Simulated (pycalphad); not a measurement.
Computed with pycalphad from the COST 507 light-alloy database (1999), at 1 atm. These are 1990s assessments: newer ones move some temperatures and phases. Phase fractions are per mole of atoms.

Q: Give the equilibrium state of Si-16Mn (at.%) at 1500 K.

A: 
```
T = 1500.00 K, P = 101325 Pa, N = 1 mol of atoms
G = -73009 J/mol, H = 44166 J/mol, S = 78.12 J/(mol K)  (SER reference)
chemical potentials (J/mol): Si -56966, Mn -157233
phase             fraction      x(Si)      x(Mn)
LIQUID              0.5955     0.7313     0.2687
DIAMOND_A4          0.4045     1.0000       none
```

Q: Give the equilibrium state of Si-16Mn (at.%) at 800 K.

A: 
```
T = 800.00 K, P = 101325 Pa, N = 1 mol of atoms
G = -33714 J/mol, H = 2751 J/mol, S = 45.58 J/(mol K)  (SER reference)
chemical potentials (J/mol): Si -21475, Mn -97969
phase             fraction      x(Si)      x(Mn)
DIAMOND_A4          0.5636     1.0000       none
MN11SI19            0.4364     0.6333     0.3667
```

Database names, with the compositions (at.%) that they take in these runs: MN11SI19: Si 63 Mn 37. DIAMOND_A4 is diamond (Si). An entry "none" or "no" means that the model of the phase leaves that element out.
